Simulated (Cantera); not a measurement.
# Thermodynamics of silicon carbide growth, feed SiH₄ + CH₄ + H₂

A closed system holds: 1 mol SiH₄, 0.031 mol CH₄, a varied amount of H₂, at 133 Pa.

These are equilibrium values from Cantera (NASA tables, ideal gas, pure condensed phases), not measurements of a reactor. Candidate condensed phases: C, C₆H₆, C₇H₈, C₈H₁₈, Si, SiC; 87 gas species. Mutual solubility and eutectic melting of coexisting phases are not modelled. The numbers say what is thermodynamically allowed, not how fast it happens.

Stable condensed phases:

```
T in K \ n(H₂) in mol
          19  25  35  47  63  86 120 160 210 290
   2475    A   A   A   A   A   A   A   A   A   A
   2325    A   A   A   A   A   A   A   A   A   A
   2175    A   A   A   A   A   A   A   A   A   A
   2025    B   B   B   A   A   A   A   A   A   A
   1875    C   C   C   C   C   C   C   B   B   B
   1725    C   C   C   C   C   C   C   C   C   C
   1575    C   C   C   C   C   C   C   C   C   C
   1425    C   C   C   C   C   C   C   C   C   C
   1275    C   C   C   C   C   C   C   C   C   C
   1125    C   C   C   C   C   C   C   C   C   C
    975    C   C   C   C   C   C   C   C   C   C
```

A: gas only; B: SiC; C: Si + SiC.
